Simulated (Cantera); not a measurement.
Standard-state values (1 bar) from the NASA 1993 polynomials, evaluated with Cantera. Values are per mole of reaction as written; species without (g) are pure solids or liquids, kept so even where they would boil at 1 bar.

H₂O₂(g) + Hg(g) ⇌ HgO + H₂O(g), with ΔH° = -257.7 kJ and ΔS° = -150.3 J/K at 300 K.

How far is the shortcut ΔG° ≈ ΔH°(300 K) − T·ΔS°(300 K) from the full temperature-dependent value at 450, 475, 500, 525, 550, 575, 600, 625, 650, 675, 700 K?


```
T (K)  shortcut (kJ)  full (kJ)  difference (kJ)  difference in log10 K
-----  -------------  ---------  ---------------  ---------------------
450           -190.0     -190.5              0.5                  -0.06
475           -186.3     -186.9              0.7                  -0.07
500           -182.5     -183.3              0.8                  -0.09
525           -178.7     -179.8              1.0                  -0.10
550           -175.0     -176.3              1.3                  -0.12
575           -171.2     -172.7              1.5                  -0.14
600           -167.5     -169.2              1.8                  -0.15
625           -163.7     -165.8              2.0                  -0.17
650           -160.0     -162.3              2.3                  -0.19
675           -156.2     -158.8              2.6                  -0.20
700           -152.4     -155.4              3.0                  -0.22
```
The shortcut ignores the heat-capacity change of the reaction.
